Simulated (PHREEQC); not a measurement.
0.011 mol of Quartz (SiO2) reacts with 1 kg of water holding 1.8 mmol/kgw CO2 at 80 °C by the database's rate law, with 82 m² per mol, salt factor 1. Oxygen is held at 0.21 atm. No CO2 enters from the air. Precipitation was switched off in this run.

All values are PHREEQC results (ion-association model, phreeqc.dat), not measurements.

Q: Predict dissolved Si (mol/kgw), SI of Quartz at time (s) = 1270000, 2010000, 5050000, 1.27e7, 2.01e8.

A: 
```json
[
 {"time (s)": "1270000", "dissolved Si (mol/kgw)": "6.60e-6", "SI of Quartz": "-1.88"},
 {"time (s)": "2010000", "dissolved Si (mol/kgw)": "1.04e-5", "SI of Quartz": "-1.69"},
 {"time (s)": "5050000", "dissolved Si (mol/kgw)": "2.57e-5", "SI of Quartz": "-1.29"},
 {"time (s)": "1.27e7", "dissolved Si (mol/kgw)": "6.21e-5", "SI of Quartz": "-0.91"},
 {"time (s)": "2.01e8", "dissolved Si (mol/kgw)": "0.000440", "SI of Quartz": "-0.06"}
]
```

Constants without temperature data keep their 25 °C values here.
